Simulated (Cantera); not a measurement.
Charge: 1 mol CF4, 2.1 mol HCl, at 2273.15 K and 0.133 bar.

Method: chemical equilibrium by Gibbs-energy minimisation in Cantera with the NASA 1993 tables (ideal gas, pure condensed phases). Candidate condensed phases: C, C6H6, C7H8, C8H18; 118 gas species. Gases not in the tables: C2F6 and larger saturated fluorocarbons. The numbers say what is thermodynamically allowed, not how fast it happens.

Base state: HF 0.424, Cl 0.410, CF4 0.0634, CF2 0.0558, F 0.0254, HCl 0.0103, Cl2 0.00651, CF3 0.00307 (mole fractions); condensed: C(graphite).

### Question
What changes in the equilibrium state with this change: HCl from 2.1 to 0.041 mol?

### Answer
| species | before | after |
|---|---|---|
| CF4 | 0.0634 | 0.775 |
| F | 0.0254 | 0.0887 |
| CF2 | 0.0558 | 0.0560 |
| HF | 0.424 | 0.0345 |
| Cl | 0.410 | 0.0340 |
| HCl | 0.0103 | 2.00e-5 |
| CF3 | 0.00307 | 0.0108 |
| C2Cl2 | 1.97e-5 | <1e-9 |
| Cl2 | 0.00651 | 4.49e-5 |
| CF | 0.000383 | 0.000110 |
| ClF | 0.000698 | 0.000202 |
| CClF3 | 0.000767 | 0.000223 |
| C(graphite), mol | 0.403 | 0 |
